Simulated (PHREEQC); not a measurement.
Part of a PHREEQC output (ion-association model, phreeqc.dat) (species under 1e-09 mol/kgw left out):

```
Initial solution 1.

-----------------------------Solution composition------------------------------

	Elements           Molality       Moles

	C(4)              3.094e-02   3.094e-02  Equilibrium with CO2(g)
	Cl                2.300e-02   2.300e-02
	Mn(2)             1.870e-01   1.870e-01
	S(6)              1.870e-01   1.870e-01

----------------------------Description of solution----------------------------

                                       pH  =   2.229      Charge balance
                                       pe  =   4.000
    Specific Conductance (µS/cm,  25°C)  = 16727
                        Density (g/cm³)  =   1.02356
                               Volume (L)  =   1.00672
                        Activity of water  =   0.994
                 Ionic strength (mol/kgw)  =   3.967e-01
                       Mass of water (kg)  =   1.000e+00
                 Total alkalinity (eq/kg)  =  -2.300e-02
                       Total CO2 (mol/kg)  =   3.094e-02
                       Temperature (°C)  =  25.00
                  Electrical balance (eq)  =  -3.431e-14
 Percent error, 100*(Cat-|An|)/(Cat+|An|)  =  -0.00
                               Iterations  =  11
                                  Total H  = 1.110355e+02
                                  Total O  = 5.631610e+01

----------------------------Distribution of species----------------------------

                                               Log       Log       Log    mole V
   Species          Molality    Activity  Molality  Activity     Gamma  cm³/mol

   H+              7.645e-03   5.904e-03    -2.117    -2.229    -0.112      0.00
   H2O             5.551e+01   9.941e-01     1.744    -0.003     0.000     18.07
C(4)          3.094e-02
   CO2             3.089e-02   3.384e-02    -1.510    -1.471     0.040     34.43
   (CO2)2          1.918e-05   2.102e-05    -4.717    -4.677     0.040     68.87
   MnHCO3+         8.680e-06   6.034e-06    -5.061    -5.219    -0.158     (0)
   HCO3-           3.594e-06   2.534e-06    -5.444    -5.596    -0.152     26.16
Cl            2.300e-02
   Cl-             2.081e-02   1.386e-02    -1.682    -1.858    -0.177     18.62
   MnCl+           2.169e-03   1.508e-03    -2.664    -2.822    -0.158     -2.83
   MnCl2           8.325e-06   9.122e-06    -5.080    -5.040     0.040     85.89
   MnCl3-          5.007e-08   3.481e-08    -7.300    -7.458    -0.158     44.91
Mn(2)         1.870e-01
   Mn+2            1.000e-01   2.672e-02    -1.000    -1.573    -0.573    -16.89
   MnSO4           8.480e-02   9.291e-02    -1.072    -1.032     0.040     22.54
   MnCl+           2.169e-03   1.508e-03    -2.664    -2.822    -0.158     -2.83
   MnHCO3+         8.680e-06   6.034e-06    -5.061    -5.219    -0.158     (0)
   MnCl2           8.325e-06   9.122e-06    -5.080    -5.040     0.040     85.89
   MnCl3-          5.007e-08   3.481e-08    -7.300    -7.458    -0.158     44.91
S(6)          1.870e-01
   SO4-2           8.684e-02   1.955e-02    -1.061    -1.709    -0.647     16.77
   MnSO4           8.480e-02   9.291e-02    -1.072    -1.032     0.040     22.54
   HSO4-           1.537e-02   1.123e-02    -1.813    -1.950    -0.136     40.81

------------------------------Saturation indices-------------------------------

  Phase               SI** log IAP   log K(298 K,   1 atm)

  CO2(g)           -0.00     -1.47   -1.47  CO2	 Pressure   1.0 atm, phi 0.994
  H2(g)           -12.51    -15.61   -3.10  H2
  H2O(g)           -1.51     -0.00    1.50  H2O
  Hausmannite     -39.93     21.10   61.03  Mn3O4
  Manganite       -16.23      9.11   25.34  MnOOH
  O2(g)           -58.28    -61.17   -2.89  O2
  Pyrochroite     -12.32      2.88   15.20  Mn(OH)2
  Pyrolusite      -26.05     15.33   41.38  MnO2:H2O
  Rhodochrosite    -4.14    -15.27  -11.13  MnCO3

**For a gas, SI = log10(fugacity). Fugacity = pressure * phi / 1 atm.
  For ideal gases, phi = 1.
```

**Question.** What share of the Cl does its main species hold, and what mean charge does dissolved Cl carry?

**Answer.** Cl- holds 90 % of the Cl; over all its species the charge per Cl is -0.81.

No solid was allowed to form. Rows of some solids may be left out of the saturation table. The pe isn't typed and stays at its default of 4, so the indices of metals, sulfur and redox gases mean little.
